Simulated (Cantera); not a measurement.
Input: 1 mol SiCl₄, a varied amount of C₃H₈, 150 mol H₂, at 7.00 mbar.

These are equilibrium values from Cantera (NASA tables, ideal gas, pure condensed phases), not measurements of a reactor. Candidate condensed phases: C, C₆H₆, C₇H₈, C₈H₁₈, Si, SiC; 109 gas species. Mutual solubility and eutectic melting of coexisting phases are not modelled. The tables' values for SiCl₃ are old estimates. Rates play no part.

Stable condensed phases, one row left out:

```
T in °C \ n(C₃H₈) in mol
         0.037 0.045 0.055 0.068 0.083   0.1  0.12  0.15
   2150      A     A     A     A     A     A     A     A
   2050      A     A     A     A     A     A     A     A
   1950      A     A     A     A     A     A     A     A
   1850      A     B     B     B     B     B     B     B
   1750      B     B     B     B     B     B     B     B
   1550      C     C     C     C     C     C     C     C
   1450      C     C     C     C     C     C     C     C
   1350      C     C     C     C     C     C     C     C
   1250      C     C     C     C     C     C     C     C
   1150      C     C     C     C     C     C     C     C
   1050      C     C     C     C     C     C     C     C
    950      C     C     C     C     C     C     C     C
    850      C     C     C     C     C     C     C     C
```

A: gas only; B: SiC; C: Si + SiC.

**Question.** Give the row for 1650 °C.

**Answer.** 0.037: Si + SiC; 0.045: Si + SiC; 0.055: Si + SiC; 0.068: Si + SiC; 0.083: Si + SiC; 0.1: Si + SiC; 0.12: SiC; 0.15: SiC.
